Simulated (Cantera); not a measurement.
Standard-state values (1 bar) from the NASA 1993 polynomials, evaluated with Cantera. Values are per mole of reaction as written; species without (g) are pure solids or liquids, kept so even where they would boil at 1 bar. TiC, TiO: taken at fixed stoichiometry.

4 TiO + CO₂(g) ⇌ 3 TiO₂ + TiC

```
T (K)  ΔH° (kJ)  ΔS° (J/K)  ΔG° (kJ)  log10 K              condensed phases
-----  --------  ---------  --------  -------  ----------------------------
300      -454.2     -177.8    -400.9    69.79  TiO(s), TiO₂(rutile), TiC(s)
2073        ___        ___       ___      ___  TiO(l), TiO₂(rutile), TiC(s)
2223        ___        ___       ___      ___       TiO(l), TiO₂(l), TiC(s)
2373        ___        ___       ___      ___       TiO(l), TiO₂(l), TiC(s)
2523        ___        ___       ___      ___       TiO(l), TiO₂(l), TiC(s)
2673     -466.8     -198.5      63.8    -1.25       TiO(l), TiO₂(l), TiC(s)
```

**Question.** Complete the blanks.

**Answer.** 
- 2073, ΔH° (kJ): -685.0
- 2073, ΔS° (J/K): -300.0
- 2073, ΔG° (kJ): -63.2
- 2073, log10 K: 1.59
- 2223, ΔH° (kJ): -482.9
- 2223, ΔS° (J/K): -205.1
- 2223, ΔG° (kJ): -27.0
- 2223, log10 K: 0.63
- 2373, ΔH° (kJ): -477.7
- 2373, ΔS° (J/K): -202.8
- 2373, ΔG° (kJ): 3.6
- 2373, log10 K: -0.08
- 2523, ΔH° (kJ): -472.3
- 2523, ΔS° (J/K): -200.6
- 2523, ΔG° (kJ): 33.9
- 2523, log10 K: -0.70
